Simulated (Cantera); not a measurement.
Feed: 1 mol Ti(NMe2)4, 0.12 mol CH4, equilibrated at 1200 °C and 1.50 mbar.

Method: chemical equilibrium by Gibbs-energy minimisation in Cantera with the NASA 1993 tables (ideal gas, pure condensed phases). Candidate condensed phases: C, C6H6, C7H8, C8H18, Ti, TiC, TiN; 93 gas species. The feed counts by its element totals alone. TiC: taken at fixed stoichiometry. Rates play no part.

Base state: H2 0.859, N2 0.140, H 0.000303, HCN 0.000303 (mole fractions); condensed: C(graphite) + TiC(s).

What changes in the equilibrium state with this change: temperature from 1200 °C to 1450 °C?


```json
[
 {"species": "H2", "before": "0.859", "after": "0.855"},
 {"species": "N2", "before": "0.140", "after": "0.139"},
 {"species": "H", "before": "0.000303", "after": "0.00436"},
 {"species": "HCN", "before": "0.000303", "after": "0.00143"},
 {"species": "C2H2 (acetylene)", "before": "5.60e-6", "after": "7.75e-5"},
 {"species": "HNC", "before": "4.67e-6", "after": "4.54e-5"},
 {"species": "C(graphite), mol", "before": "7.12", "after": "7.10"},
 {"species": "TiC(s), mol", "before": "1.00", "after": "1.00"}
]
```
